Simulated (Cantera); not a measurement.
A Cantera script and what it prints.

```python
import numpy as np
import cantera as ct

gas_names = [...]  # 136 gases of nasa_gas.yaml made of C, H, N, O
cond_names = """
    C(gr) C6H6(L) C7H8(L) C8H18(L),n-octa H2O(s) H2O(L)
""".split()


# ... load() reads the species with a 1 bar reference pressure and builds the phases ...
atoms = {
    'C2H6': {'C': 2, 'H': 6},
    'O2': {'O': 2},
    'N2': {'N': 2},
}
top_T = {'C(gr)': 4500}  # K; cautious upper limits of use, not melting points


# ... equilibrate(T, P, feed) seeds the gas with the atoms and calls Mixture.equilibrate('TP', solver="vcs", rtol=1e-11, max_steps=5000) ...
results = []
feed = {'C2H6': 1, 'O2': 0.021, 'N2': 0.69}  # mol
P = 370  # Pa
for T in [1700, 1850, 2000, 2150, 2300, 2450, 2600, 2750]:
    mix = equilibrate(T, P, feed)
    results.append((T, P, feed, dict(zip(mix.species_names, mix.species_moles))))

top = {s: max(r[3][s] / sum(r[3][g] for g in gas_names) for r in results) for s in gas_names}
cols = sorted((s for s in top if top[s] > 0.0001), key=lambda s: -top[s])[:8]
seen = [c for c in cond_names if any(r[3].get(c, 0) > 1e-12 for r in results)]
print("log10 of partial pressures in bar; condensed amounts in mol")
print(f"{'T/K':>10s}" + "".join(f"{s[:9]:>10s}" for s in cols + seen))
for T, P, feed, n in results:
    ng = sum(n[g] for g in gas_names)
    print(f"{T:10.4g}" + "".join(f"{np.log10(max(n[s] / ng * P / 1e5, 1e-99)):10.3f}" for s in cols)
          + "".join(f"{n.get(c, 0):10.4g}" for c in seen))
```

Output:

```
log10 of partial pressures in bar; condensed amounts in mol
       T/K        H2         H        N2       HCN        CO C2H2,acet        C3        CN     C(gr)
      1700    -2.528    -5.096    -3.167    -5.284    -4.381    -6.662   -14.348    -9.837     1.952
      1850    -2.531    -4.534    -3.170    -4.960    -4.382    -6.114   -12.296    -8.753     1.945
      2000    -2.540    -4.059    -3.177    -4.690    -4.386    -5.655   -10.557    -7.837     1.931
      2150    -2.560    -3.655    -3.190    -4.468    -4.394    -5.273    -9.067    -7.053     1.909
      2300    -2.602    -3.315    -3.214    -4.294    -4.410    -4.967    -7.777    -6.379     1.874
      2450    -2.680    -3.037    -3.251    -4.171    -4.438    -4.739    -6.649    -5.797     1.825
      2600    -2.813    -2.822    -3.304    -4.104    -4.480    -4.603    -5.655    -5.292     1.759
      2750    -3.018    -2.674    -3.368    -4.096    -4.532    -4.569    -4.773    -4.852     1.623
```

These are equilibrium values from Cantera (NASA tables, ideal gas, pure condensed phases), not measurements of a reactor.
